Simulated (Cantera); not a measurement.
Feed: 1 mol CHF3, 0.085 mol HCl, equilibrated at 3075 °C and 750 Torr.

Cantera equilibrium calculation (NASA polynomials, part measured and part estimated; ideal gas, pure solids and liquids). Candidate condensed phases: C, C6H6, C7H8, C8H18; 118 gas species. Gases not in the tables: C2F6 and larger saturated fluorocarbons. Kinetics and transport are ignored.

Base state: HF 0.397, F 0.336, CF2 0.146, CF 0.0738, Cl 0.0307, C3 0.00853, H 0.00219, CF3 0.00161 (mole fractions); condensed: C(graphite).

Problem. What changes in the equilibrium state with this change: temperature from 3075 °C to 2150 °C?

Solution. 
```
species             before     after
----------------  --------  --------
HF                   0.397     0.614
CF4               0.000349     0.214
CF2                  0.146    0.0914
F                    0.336    0.0215
CF                  0.0738  0.000550
Cl                  0.0307    0.0441
C5                0.000401     <1e-9
C4                 7.07e-5     <1e-9
C2                0.000929   1.31e-8
C3                 0.00853   1.45e-7
C(graphite), mol     0.313     0.444
```
The tables' values for C2F4 are old estimates; treat these amounts as uncertain.

Problem. What changes in the equilibrium state with this change: pressure from 750 Torr to 0.150 Torr?

Solution. 
```json
[
 {"species": "F", "before": "0.336", "after": "0.579"},
 {"species": "H", "before": "0.00219", "after": "0.203"},
 {"species": "C", "before": "0.000981", "after": "0.176"},
 {"species": "HF", "before": "0.397", "after": "0.0127"},
 {"species": "CF2", "before": "0.146", "after": "3.11e-6"},
 {"species": "CF", "before": "0.0738", "after": "0.00456"},
 {"species": "Cl", "before": "0.0307", "after": "0.0169"},
 {"species": "CF3", "before": "0.00161", "after": "<1e-9"},
 {"species": "CF4", "before": "0.000349", "after": "<1e-9"},
 {"species": "C2F2", "before": "0.000199", "after": "<1e-9"},
 {"species": "C2HF", "before": "8.66e-5", "after": "3.57e-9"},
 {"species": "ClF", "before": "5.79e-5", "after": "1.10e-8"},
 {"species": "C(graphite), mol", "before": "0.313", "after": "0"}
]
```

Problem. What changes in the equilibrium state with this change: temperature from 3075 °C to 3150 °C?

Solution. 
| species | before | after |
|---|---|---|
| HF | 0.397 | 0.383 |
| F | 0.336 | 0.354 |
| CF2 | 0.146 | 0.121 |
| C3 | 0.00853 | 0.0159 |
| CF | 0.0738 | 0.0875 |
| Cl | 0.0307 | 0.0296 |
| C5 | 0.000401 | 0.000894 |
| CF4 | 0.000349 | 0.000157 |
| C4 | 7.07e-5 | 0.000156 |
| C(graphite), mol | 0.313 | 0.247 |
The tables' values for CCl are old estimates; treat these amounts as uncertain.
